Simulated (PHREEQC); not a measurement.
Part of a PHREEQC output (ion-association model, wateq4f.dat) (species under 1e-09 mol/kgw left out):

```
Initial solution 1.

-----------------------------Solution composition------------------------------

	Elements           Molality       Moles

	Al                2.700e-02   2.700e-02
	C(4)              1.900e-03   1.900e-03
	Cs                1.200e-01   1.200e-01
	Na                3.080e-02   3.080e-02

----------------------------Description of solution----------------------------

                                       pH  =  12.944      Charge balance
                                       pe  =   4.000
                        Activity of water  =   0.995
                 Ionic strength (mol/kgw)  =   1.521e-01
                       Mass of water (kg)  =   1.000e+00
                 Total alkalinity (eq/kg)  =   2.318e-01
                       Total CO2 (mol/kg)  =   1.900e-03
                       Temperature (°C)  =  25.00
                  Electrical balance (eq)  =  -3.527e-11
 Percent error, 100*(Cat-|An|)/(Cat+|An|)  =  -0.00
                               Iterations  =  13
                                  Total H  = 1.112404e+02
                                  Total O  = 5.573992e+01

----------------------------Distribution of species----------------------------

                                               Log       Log       Log    mole V
   Species          Molality    Activity  Molality  Activity     Gamma  cm³/mol

   OH-             1.200e-01   8.747e-02    -0.921    -1.058    -0.137     (0)
   H2O             5.551e+01   9.949e-01     1.744    -0.002     0.000     18.07
Al            2.700e-02
   Al(OH)4-        2.700e-02   2.019e-02    -1.569    -1.695    -0.126     (0)
   Al(OH)3         1.184e-09   1.226e-09    -8.927    -8.911     0.015     (0)
C(4)          1.900e-03
   CO3-2           1.594e-03   5.396e-04    -2.798    -3.268    -0.470     (0)
   NaCO3-          3.046e-04   2.324e-04    -3.516    -3.634    -0.118     (0)
   HCO3-           1.718e-06   1.310e-06    -5.765    -5.883    -0.118     (0)
   NaHCO3          1.645e-08   1.704e-08    -7.784    -7.769     0.015     (0)
Cs            1.200e-01
   Cs+             1.200e-01   9.107e-02    -0.921    -1.041    -0.120     (0)
Na            3.080e-02
   Na+             3.050e-02   2.313e-02    -1.516    -1.636    -0.120     (0)
   NaCO3-          3.046e-04   2.324e-04    -3.516    -3.634    -0.118     (0)
   NaHCO3          1.645e-08   1.704e-08    -7.784    -7.769     0.015     (0)

------------------------------Saturation indices-------------------------------

  Phase               SI** log IAP   log K(298 K,   1 atm)

  Al(OH)3(a)       -2.77      8.03   10.80  Al(OH)3
  Boehmite         -0.55      8.03    8.58  AlOOH
  CO2(g)          -11.00    -12.47   -1.47  CO2
  Diaspore          1.15      8.03    6.88  AlOOH
  Gibbsite         -0.08      8.03    8.11  Al(OH)3
  H2(g)           -33.89    -37.04   -3.15  H2
  H2O(g)           -1.51     -0.00    1.51  H2O
  Nahcolite        -6.97     -7.52   -0.55  NaHCO3
  Natron           -5.25     -6.56   -1.31  Na2CO3:10H2O
  O2(g)           -15.42    -18.31   -2.89  O2
  Thermonatrite    -6.67     -6.54    0.12  Na2CO3:H2O
  Trona           -13.27    -14.06   -0.80  NaHCO3:Na2CO3:2H2O

**For a gas, SI = log10(fugacity). Fugacity = pressure * phi / 1 atm.
  For ideal gases, phi = 1.
```

Task: What share of the C does its main species hold, and what mean charge does dissolved C carry?

Result: CO3-2 holds 84 % of the C; over all its species the charge per C is -1.84.

No solid was allowed to form. Species that the database lacks are ignored. Rows of some solids may be left out of the saturation table. The pe isn't typed and stays at its default of 4, so the indices of metals, sulfur and redox gases mean little.
